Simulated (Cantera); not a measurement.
Source: NASA polynomial tables (part measured, part estimated), evaluated in Cantera. Values are per mole of reaction as written; species without (g) are pure solids or liquids, kept so even where they would boil at 1 bar.

O3(g) + 6 Na(g) + 3 H2O(g) = 6 NaOH, with ΔH° = -2615.0 kJ and ΔS° = -1339.4 J/K at 300 K.

How far is the shortcut ΔG° ≈ ΔH°(300 K) − T·ΔS°(300 K) from the full temperature-dependent value at 1200, 1300, 1400, 1500, 1600, 1700, 1800, 1900, 2000, 2100, 2200 K?


```tsv
T (K)	shortcut (kJ)	full (kJ)	difference (kJ)	difference in log10 K	condensed phases
1200	-1007.8	-1215.6	207.8	-9.05	NaOH(l)
1300	-873.8	-1120.8	246.9	-9.92	NaOH(l)
1400	-739.9	-1027.3	287.4	-10.72	NaOH(l)
1500	-605.9	-935.0	329.1	-11.46	NaOH(l)
1600	-472.0	-843.8	371.8	-12.14	NaOH(l)
1700	-338.1	-753.6	415.5	-12.77	NaOH(l)
1800	-204.1	-664.2	460.1	-13.35	NaOH(l)
1900	-70.2	-575.6	505.4	-13.89	NaOH(l)
2000	63.8	-487.6	551.4	-14.40	NaOH(l)
2100	197.7	-400.2	597.9	-14.87	NaOH(l)
2200	331.6	-313.4	645.1	-15.32	NaOH(l)
```
The shortcut ignores heat capacities and the phase changes listed.
